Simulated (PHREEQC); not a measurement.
PHREEQC input (ion-association model, phreeqc.dat):

```
SOLUTION 1
  temp 25
  units mol/kgw
  pH 7 charge
  Cl 0.49
  Fe(3) 0.03
  Zn 0.2
  F 0.0001
  Na 0.0001
END
```

Output (species under 1e-10 mol/kgw left out):

```
Initial solution 1.

-----------------------------Solution composition------------------------------

	Elements           Molality       Moles

	Cl                4.900e-01   4.900e-01
	F                 1.000e-04   1.000e-04
	Fe(3)             3.000e-02   3.000e-02
	Na                1.000e-04   1.000e-04
	Zn                2.000e-01   2.000e-01

----------------------------Description of solution----------------------------

                                       pH  =   2.371      Charge balance
                                       pe  =   4.000
    Specific Conductance (µS/cm,  25°C)  = 30803
                        Density (g/cm³)  =   1.02503
                               Volume (L)  =   1.00702
                        Activity of water  =   0.989
                 Ionic strength (mol/kgw)  =   6.090e-01
                       Mass of water (kg)  =   1.000e+00
                 Total alkalinity (eq/kg)  =  -6.000e-02
                       Temperature (°C)  =  25.00
                  Electrical balance (eq)  =   1.257e-15
 Percent error, 100*(Cat-|An|)/(Cat+|An|)  =   0.00
                               Iterations  =  16
                                  Total H  = 1.110237e+02
                                  Total O  = 5.551183e+01

----------------------------Distribution of species----------------------------

                                               Log       Log       Log    mole V
   Species          Molality    Activity  Molality  Activity     Gamma  cm³/mol

   H+              5.616e-03   4.257e-03    -2.251    -2.371    -0.120      0.00
   H2O             5.551e+01   9.891e-01     1.744    -0.005     0.000     18.07
Cl            4.900e-01
   Cl-             4.073e-01   2.595e-01    -0.390    -0.586    -0.196     18.75
   ZnCl+           3.447e-02   2.192e-02    -1.463    -1.659    -0.197    -15.72
   FeCl+2          1.473e-02   2.954e-03    -1.832    -2.530    -0.698     (0)
   ZnCl2           5.177e-03   5.957e-03    -2.286    -2.225     0.061    102.03
   FeCl2+          5.117e-03   3.424e-03    -2.291    -2.465    -0.174     (0)
   ZnCl3-          2.727e-03   1.734e-03    -2.564    -2.761    -0.197     12.96
   ZnCl4-2         1.124e-03   2.255e-04    -2.949    -3.647    -0.698    149.96
   FeCl3           7.723e-05   8.886e-05    -4.112    -4.051     0.061     (0)
   ZnOHCl          5.447e-08   6.267e-08    -7.264    -7.203     0.061     (0)
F             1.000e-04
   FeF+2           9.966e-05   1.999e-05    -4.001    -4.699    -0.698     (0)
   HF              1.856e-07   2.136e-07    -6.731    -6.670     0.061     12.50
   F-              5.423e-08   3.345e-08    -7.266    -7.476    -0.210     -0.61
   FeF2+           3.978e-08   2.662e-08    -7.400    -7.575    -0.174     (0)
   ZnF+            2.003e-08   1.483e-08    -7.698    -7.829    -0.130     (0)
Fe(3)         3.000e-02
   FeCl+2          1.473e-02   2.954e-03    -1.832    -2.530    -0.698     (0)
   FeCl2+          5.117e-03   3.424e-03    -2.291    -2.465    -0.174     (0)
   Fe+3            4.566e-03   3.770e-04    -2.340    -3.424    -1.083     (0)
   FeOH+2          2.820e-03   5.656e-04    -2.550    -3.247    -0.698     (0)
   Fe2(OH)2+4      1.050e-03   8.611e-06    -2.979    -5.065    -2.086     (0)
   Fe3(OH)4+5      1.423e-04   7.829e-08    -3.847    -7.106    -3.259     (0)
   FeF+2           9.966e-05   1.999e-05    -4.001    -4.699    -0.698     (0)
   FeCl3           7.723e-05   8.886e-05    -4.112    -4.051     0.061     (0)
   Fe(OH)2+        6.391e-05   4.352e-05    -4.194    -4.361    -0.167     (0)
   FeF2+           3.978e-08   2.662e-08    -7.400    -7.575    -0.174     (0)
   Fe(OH)3         1.132e-09   1.303e-09    -8.946    -8.885     0.061     (0)
Na            1.000e-04
   Na+             1.000e-04   7.168e-05    -4.000    -4.145    -0.145     -0.55
Zn            2.000e-01
   Zn+2            1.565e-01   3.139e-02    -0.805    -1.503    -0.698    -24.13
   ZnCl+           3.447e-02   2.192e-02    -1.463    -1.659    -0.197    -15.72
   ZnCl2           5.177e-03   5.957e-03    -2.286    -2.225     0.061    102.03
   ZnCl3-          2.727e-03   1.734e-03    -2.564    -2.761    -0.197     12.96
   ZnCl4-2         1.124e-03   2.255e-04    -2.949    -3.647    -0.698    149.96
   ZnOHCl          5.447e-08   6.267e-08    -7.264    -7.203     0.061     (0)
   ZnF+            2.003e-08   1.483e-08    -7.698    -7.829    -0.130     (0)
   ZnOH+           1.080e-08   7.997e-09    -7.967    -8.097    -0.130     (0)

------------------------------Saturation indices-------------------------------

  Phase               SI** log IAP   log K(298 K,   1 atm)

  Fe(OH)3(a)       -1.22      3.67    4.89  Fe(OH)3
  Goethite          4.68      3.68   -1.00  FeOOH
  H2(g)           -12.79    -15.89   -3.10  H2
  H2O(g)           -1.51     -0.00    1.50  H2O
  Halite           -6.30     -4.73    1.57  NaCl
  Hematite         11.37      7.36   -4.01  Fe2O3
  O2(g)           -57.71    -60.61   -2.89  O2
  Zn(OH)2(e)       -8.27      3.23   11.50  Zn(OH)2

**For a gas, SI = log10(fugacity). Fugacity = pressure * phi / 1 atm.
  For ideal gases, phi = 1.
```

Precipitation was switched off in this run. Saturation is exceeded, for instance for Hematite (slow to form), Goethite (slow to form); the values hold only as long as no solid forms. Fluoro complexes past AlF4- and FeF3 are missing from the database. Rows of some solids may be left out of the saturation table. The pe isn't typed and stays at its default of 4, so the indices of metals, sulfur and redox gases mean little. The printed conductance leaves out ions that have no diffusion coefficient in the database.
